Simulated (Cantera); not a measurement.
Cantera run, input and output.

```python
import numpy as np
import cantera as ct

gas = ct.Solution("gri30.yaml")
gas.TPX = 1525, 1000000, {'CH2O': 0.0021, 'O2': 0.03, 'N2': 1}
reactor = ct.IdealGasConstPressureReactor(gas, energy="off", clone=False)
net = ct.ReactorNet([reactor])
net.rtol, net.atol = 1e-08, 1e-18
show = ['CH2O', 'O2', 'CO2', 'CH4', 'H2O2']
times = np.geomspace(1e-05, 7, 14)

steps = ct.SolutionArray(gas, extra=["t"])
rows = []
print(f"{'t/s':>10s}{'T/K':>9s}{'P/Pa':>11s}" + "".join(f"{s:>11s}" for s in show))
for t in times:
    while net.time < t:
        t_next = net.step()
        steps.append(gas.state, t=t_next)
    rows.append([np.interp(t, steps.t, y) for y in (steps.T, steps.P, *steps(*show).X.T)])
    print(f"{t:10.3e}{rows[-1][0]:9.1f}{rows[-1][1]:11.4g}" + "".join(f"{x:11.3e}" for x in rows[-1][2:]))
rate = np.gradient(steps.T, steps.t)
print("integrator steps:", len(steps.t))
if steps.T.max() > steps.T[0] + 200:
    print(f"time of steepest temperature rise: {steps.t[rate.argmax()]:.4e} s")
gas.TPX = 1525, 1000000, {'CH2O': 0.0021, 'O2': 0.03, 'N2': 1}
gas.equilibrate("TP")
print(f"equilibrium (TP): T = {gas.T:.1f} K  " + "  ".join(f"{s} {gas[s].X[0]:.3e}" for s in show))
```

Result:

```
       t/s      T/K       P/Pa       CH2O         O2        CO2        CH4       H2O2
 1.000e-05   1525.0      1e+06  1.910e-03  2.899e-02  8.741e-08  1.354e-11  1.873e-06
 2.816e-05   1525.0      1e+06  4.385e-04  2.835e-02  2.318e-05  5.869e-10  4.010e-06
 7.930e-05   1525.0      1e+06  1.524e-10  2.781e-02  2.861e-04  2.766e-11  8.045e-08
 2.233e-04   1525.0      1e+06  1.397e-13  2.763e-02  7.096e-04  2.783e-14  3.059e-08
 6.288e-04   1525.0      1e+06  3.302e-14  2.737e-02  1.266e-03  2.437e-19  1.848e-08
 1.771e-03   1525.0      1e+06  2.206e-15  2.714e-02  1.784e-03 -6.215e-21  8.300e-09
 4.986e-03   1525.0      1e+06  3.299e-17  2.704e-02  1.996e-03 -1.175e-20  2.417e-09
 1.404e-02   1525.0      1e+06  8.636e-18  2.703e-02  2.032e-03 -1.678e-19  5.718e-10
 3.954e-02   1525.0      1e+06 -1.728e-20  2.703e-02  2.035e-03 -9.152e-22  2.611e-10
 1.113e-01   1525.0      1e+06  1.260e-21  2.703e-02  2.035e-03  1.388e-26  2.532e-10
 3.135e-01   1525.0      1e+06  1.260e-21  2.703e-02  2.035e-03  1.285e-26  2.532e-10
 8.828e-01   1525.0      1e+06  1.260e-21  2.703e-02  2.035e-03  9.157e-27  2.532e-10
 2.486e+00   1525.0      1e+06  1.259e-21  2.703e-02  2.035e-03  4.780e-27  2.532e-10
 7.000e+00   1525.0      1e+06  1.259e-21  2.703e-02  2.035e-03  8.871e-28  2.532e-10
integrator steps: 1504
equilibrium (TP): T = 1525.0 K  CH2O 1.272e-21  O2 2.675e-02  CO2 2.035e-03  CH4 4.968e-33  H2O2 2.519e-10
```

Computed with Cantera and GRI-Mech 3.0 (53 species, 325 reactions).
